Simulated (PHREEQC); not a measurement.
NaOH is added in steps, without added water, to 1 kg of water holding 4.7 mmol/kgw NH4HF2 and 1.7 mmol/kgw (NH4)2SiF6, at 10 °C. O2 is buffered at 0.21 atm. CO2 from the air is kept out. Solids allowed: SiO2(a). Others were left out.

Base run: PHREEQC, ion-association model, wateq4f.dat. Each further column changes one thing. The table gives pH.

```
NaOH added (mol)   base  temperature from 10 to 50 °C  NH4HF2 from 0.0047 to 0.0235 mol/kgw  NH4HF2 from 0.0047 to 0.00705 mol/kgw  no solid may form
----------------  -----  ----------------------------  ------------------------------------  -------------------------------------  -----------------
0                  3.17                          3.41                                  3.09                                   3.13               3.17
0.001375           3.39                          3.63                                  3.14                                   3.28               3.39
0.00275            3.68                          3.86                                  3.18                                      …               3.68
0.0055             4.55                          4.28                                  3.28                                   3.97               4.55
0.006875           4.77                          4.45                                  3.33                                   4.55               4.77
0.00825            4.95                          4.61                                  3.38                                   4.83               4.95
0.009625           5.13                          4.79                                  3.44                                   5.01               5.13
0.01238            8.82                             …                                  3.56                                   5.33               8.81
0.01375            9.30                          8.16                                     …                                   5.75               9.30
0.01512            9.59                          8.47                                  3.71                                      …               9.59
0.0165             9.84                          8.74                                  3.81                                   9.27               9.84
0.01925           10.39                          9.34                                  4.05                                   9.72              10.39
0.02063           10.83                          9.78                                  4.23                                   9.92              10.83
0.022             11.44                         10.25                                  4.52                                  10.13              11.44
```

Fill in the missing entries.


- 0.00275, NH4HF2 from 0.0047 to 0.00705 mol/kgw: 3.45
- 0.01238, temperature from 10 to 50 °C: 7.67
- 0.01375, NH4HF2 from 0.0047 to 0.0235 mol/kgw: 3.64
- 0.01512, NH4HF2 from 0.0047 to 0.00705 mol/kgw: 8.89

Away from 25 °C the constants follow the database's enthalpies or fits; those with neither stay at their 25 °C values. SiF6-2 is the database's only silicon fluoride. wateq4f.dat counts part of the HF as a dimer, H2F2, which phreeqc.dat doesn't know; its constant is uncertain.
